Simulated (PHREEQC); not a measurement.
PHREEQC input (ion-association model, wateq4f.dat):

```
SOLUTION 1
  temp 25
  units mol/kgw
  pH 7 charge
  Cl 0.2062
  N(-3) 0.0062
  K 0.002
  Li 0.2
  S(6) 0.0062
  Na 0.0124
END
```

Output:

```
Initial solution 1.

-----------------------------Solution composition------------------------------

	Elements           Molality       Moles

	Cl                2.062e-01   2.062e-01
	K                 2.000e-03   2.000e-03
	Li                2.000e-01   2.000e-01
	N(-3)             6.200e-03   6.200e-03
	Na                1.240e-02   1.240e-02
	S(6)              6.200e-03   6.200e-03

----------------------------Description of solution----------------------------

                                       pH  =   9.054      Charge balance
                                       pe  =   4.000
                        Activity of water  =   0.993
                 Ionic strength (mol/kgw)  =   2.221e-01
                       Mass of water (kg)  =   1.000e+00
                 Total alkalinity (eq/kg)  =   2.000e-03
                       Temperature (°C)  =  25.00
                  Electrical balance (eq)  =  -9.714e-17
 Percent error, 100*(Cat-|An|)/(Cat+|An|)  =  -0.00
                               Iterations  =   7
                                  Total H  = 1.110353e+02
                                  Total O  = 5.553103e+01

----------------------------Distribution of species----------------------------

                                               Log       Log       Log    mole V
   Species          Molality    Activity  Molality  Activity     Gamma  cm³/mol

   OH-             1.611e-05   1.125e-05    -4.793    -4.949    -0.156     (0)
   H+              1.113e-09   8.834e-10    -8.953    -9.054    -0.100      0.00
   H2O             5.551e+01   9.927e-01     1.744    -0.003     0.000     18.07
Cl            2.062e-01
   Cl-             2.062e-01   1.451e-01    -0.686    -0.838    -0.153     (0)
H(0)          1.050e-29
   H2              5.250e-30   5.525e-30   -29.280   -29.258     0.022     (0)
K             2.000e-03
   K+              1.982e-03   1.395e-03    -2.703    -2.855    -0.153     (0)
   KSO4-           1.796e-05   1.329e-05    -4.746    -4.877    -0.131     (0)
Li            2.000e-01
   Li+             1.988e-01   1.492e-01    -0.702    -0.826    -0.125     (0)
   LiSO4-          1.206e-03   8.830e-04    -2.919    -3.054    -0.135     (0)
N(-3)         6.200e-03
   NH4+            4.143e-03   3.075e-03    -2.383    -2.512    -0.129     (0)
   NH3             1.984e-03   1.984e-03    -2.702    -2.702     0.000     (0)
   NH4SO4-         7.337e-05   5.371e-05    -4.134    -4.270    -0.135     (0)
Na            1.240e-02
   Na+             1.232e-02   9.093e-03    -1.910    -2.041    -0.132     (0)
   NaSO4-          8.352e-05   6.178e-05    -4.078    -4.209    -0.131     (0)
O(0)          2.557e-34
   O2              1.279e-34   1.346e-34   -33.893   -33.871     0.022     (0)
S(6)          6.200e-03
   SO4-2           4.819e-03   1.356e-03    -2.317    -2.868    -0.551     (0)
   LiSO4-          1.206e-03   8.830e-04    -2.919    -3.054    -0.135     (0)
   NaSO4-          8.352e-05   6.178e-05    -4.078    -4.209    -0.131     (0)
   NH4SO4-         7.337e-05   5.371e-05    -4.134    -4.270    -0.135     (0)
   KSO4-           1.796e-05   1.329e-05    -4.746    -4.877    -0.131     (0)
   HSO4-           1.613e-10   1.164e-10    -9.792    -9.934    -0.142     (0)

------------------------------Saturation indices-------------------------------

  Phase               SI** log IAP   log K(298 K,   1 atm)

  H2(g)           -26.11    -29.26   -3.15  H2
  H2O(g)           -1.51     -0.00    1.51  H2O
  Halite           -4.46     -2.88    1.58  NaCl
  Mirabilite       -5.87     -6.98   -1.11  Na2SO4:10H2O
  NH3(g)           -4.47     -2.70    1.77  NH3
  O2(g)           -30.98    -33.87   -2.89  O2
  Thenardite       -6.77     -6.95   -0.18  Na2SO4

**For a gas, SI = log10(fugacity). Fugacity = pressure * phi / 1 atm.
  For ideal gases, phi = 1.
```

This is a speciation only: nothing precipitates in the calculation. Rows of some solids may be left out of the saturation table. The pe isn't typed and stays at its default of 4, so the indices of metals, sulfur and redox gases mean little.
